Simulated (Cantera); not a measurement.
Input: 1 mol Fe₂O₃, 0.52 mol SO₃, 10 mol N₂.

Cantera equilibrium calculation (NASA polynomials, part measured and part estimated; ideal gas, pure solids and liquids). Candidate condensed phases: Fe, FeO, FeS, FeSO₄, FeS₂, Fe₂O₃, Fe₂(SO₄)₃, Fe₃O₄, S; 19 gas species. Kinetics and transport are ignored.

What condenses at these points (T in K, P in Pa): (1125, 160000); (1575, 45000); (1125, 2000000); (1225, 3500); (1375, 1000)?


```
T (K)  P in Pa  condensed phases  Fe condensed (%)
-----  -------  ----------------  ----------------
1125    160000             Fe₂O₃             100.0
1575     45000             Fe₃O₄             100.0
1125   2000000             Fe₂O₃             100.0
1225      3500             Fe₂O₃             100.0
1375      1000             Fe₂O₃             100.0
```
